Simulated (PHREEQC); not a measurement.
Predominance of Mn at 25 °C: total Mn 4e-05 mol/kgw, in an inert sodium salt; pH is set by adding NaOH or an inert acid, and the ionic strength runs from 0.10 to 0.24 mol/kgw over the map. No CO2 enters from the air. The second axis is pe, inside the stability field of water, with full redox equilibrium. Solids allowed: Pyrochroite, Pyrolusite, Manganite, Hausmannite, Bixbyite. Others were left out.  Each point names the form that holds most of the Mn.

All values are PHREEQC results (ion-association model, wateq4f.dat), not measurements.

Task: At pe = 8, how does the predominant form change with pH (grid from 1 to 12, step 1)?

Result: Mn+2 at pH 1 to 7; Bixbyite (solid) at pH 8; Pyrolusite (solid) at pH 9 to 12.

Task: At pe = 12.5, how does the predominant form change with pH (grid from 1 to 7, step 1)?

Result: Mn+2 at pH 1 to 5; Pyrolusite (solid) at pH 6 to 7.

Phases and species missing from the database can't appear, and slow reactions may keep a real system off this map.
